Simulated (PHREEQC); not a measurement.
Predominance of Fe at 40 °C: total Fe 1e-06 mol/kgw, in an inert sodium salt; pH is set by adding NaOH or an inert acid, and the ionic strength runs from 0.010 to 0.46 mol/kgw over the map. No CO2 enters from the air. The second axis is pe, inside the stability field of water, with full redox equilibrium. The run lets Hematite, Magnetite precipitate or redissolve, and no other solid.  Each point names the form that holds most of the Fe.

Equilibrium calculation in PHREEQC: ion-association model, wateq4f.dat.

At pe = -5, how does the predominant form change with pH (grid from 6 to 13, step 1)?

Fe+2 at pH 6 to 7; Magnetite (solid) at pH 8; Hematite (solid) at pH 9 to 13.

At pe = 14, how does the predominant form change with pH (grid from 1 to 5, step 1)?

Fe+3 at pH 1; Hematite (solid) at pH 2 to 5.

Phases and species missing from the database can't appear, and slow reactions may keep a real system off this map. Constants without temperature data keep their 25 °C values here. Solid Fe(OH)2 and iron metal are not in the database.
